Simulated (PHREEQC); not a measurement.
Predominance of Ag at 25 °C: total Ag 0.004 mol/kgw, in an inert sodium salt; pH is set by adding NaOH or an inert acid, and the ionic strength runs from 0.017 to 0.15 mol/kgw over the map. No CO2 enters from the air. The second axis is pe, inside the stability field of water, with full redox equilibrium. Solids allowed: Ag2O, AgMetal. Others were left out.  Each point names the form that holds most of the Ag.

Computed with PHREEQC (ion-association model, wateq4f.dat).

### Question
At pe = 8, how does the predominant form change with pH (grid from 1 to 12, step 1)?

### Answer
AgMetal (solid) at pH 1 to 11; Ag2O (solid) at pH 12.

Phases and species missing from the database can't appear, and slow reactions may keep a real system off this map.
